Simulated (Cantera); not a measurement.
# Premixed flame

A freely propagating, adiabatic, planar premixed flame of 5.31 % C₂H₄, 19.9 % O₂, 74.8 % N₂, equivalence ratio 0.80, unburnt at 300 K and 750 Torr; mixture-averaged transport, grid criteria slope 0.08 and curve 0.16, no radiation.

Model: GRI-Mech 3.0 (53 species, 325 reactions), integrated in Cantera. GRI-Mech 3.0 was tuned for natural gas; its chemistry of ethylene as a main component is partial and can be far from experiment. Burning velocities carry a grid error of a few per cent, more on coarse grids.

```tsv
z (mm)	T (K)	u (m/s)	x C₂H₄	x O₂	x NO	x HCO	x CO	x C₂H₆
-0.881	300	0.650	0.0530	0.199	<1e-8	<1e-8	5.28e-7	<1e-8
-0.588	300	0.651	0.0530	0.199	<1e-8	<1e-8	8.58e-6	<1e-8
-0.441	302	0.654	0.0530	0.199	<1e-8	<1e-8	4.43e-5	6.42e-8
-0.294	319	0.693	0.0527	0.197	<1e-8	<1e-8	0.000593	1.71e-6
-0.147	626	1.38	0.0442	0.175	1.66e-7	6.14e-7	0.0129	0.000105
-0.0734	1064	2.37	0.0264	0.139	7.31e-7	2.36e-5	0.0344	0.000204
0	1460	3.29	0.00747	0.0992	1.76e-6	7.20e-5	0.0556	4.29e-5
0.0734	1652	3.73	0.000692	0.0750	3.34e-6	3.04e-5	0.0590	1.04e-6
0.147	1718	3.87	2.62e-5	0.0640	4.98e-6	3.25e-6	0.0506	<1e-8
0.294	1789	4.00	2.77e-8	0.0555	7.79e-6	7.68e-8	0.0358	<1e-8
0.588	1878	4.17	<1e-8	0.0498	1.24e-5	3.11e-8	0.0238	<1e-8
1.18	1973	4.35	<1e-8	0.0464	1.92e-5	1.28e-8	0.0174	<1e-8
2.35	2057	4.51	<1e-8	0.0438	2.93e-5	<1e-8	0.0123	<1e-8
```
x: mole fraction of selected species; z is measured from the peak of heat release.

```
Quantity                      Value
------------------------  ---------
laminar burning velocity  65.0 cm/s
thermal thickness          0.294 mm
peak x(HCO)                 7.20e-5
peak x(CO)                   0.0599
peak x(C₂H₆)               0.000212
grid points                     148
```
